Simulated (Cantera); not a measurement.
## Equilibrium for fluorocarbon and chlorocarbon gases: CH₃Cl + Si + H₂

A closed system holds: 1 mol CH₃Cl, 0.17 mol Si, 2.4 mol H₂.

Equilibrium computed with Cantera from the NASA thermochemical tables; the gas is ideal and each condensed phase is pure. Candidate condensed phases: C, C₆H₆, C₇H₈, C₈H₁₈, Si, SiC; 109 gas species. The tables' values for SiCl₃ are old estimates. Rates play no part.

Task: Map the stable condensed phases over T = 1473, 1573, 1673, 1773, 1873, 1973, 2073, 2173, 2273, 2373, 2473, 2573, 2673 K and P in Pa = 1, 4.2, 18, 75, 320, 1300, 5600, 24000, 100000.

Result: 
```
T in K \ P in Pa
              1    4.2     18     75    320   1300   5600  24000 100000
   2673       A      A      A      B      B      B      B      B      C
   2573       A      A      B      B      B      B      B      C      C
   2473       A      B      B      B      B      B      B      C      C
   2373       B      B      B      B      B      B      C      C      C
   2273       B      B      B      B      B      C      C      C      C
   2173       B      B      B      B      C      C      C      C      C
   2073       B      B      B      C      C      C      C      C      C
   1973       B      B      C      C      C      C      C      C      C
   1873       B      C      C      C      C      C      C      C      C
   1773       C      C      C      C      C      C      C      C      C
   1673       C      C      C      C      C      C      C      C      C
   1573       C      C      C      C      C      C      C      C      C
   1473       C      C      C      C      C      C      C      C      C
```
A: gas only; B: C; C: C + SiC.
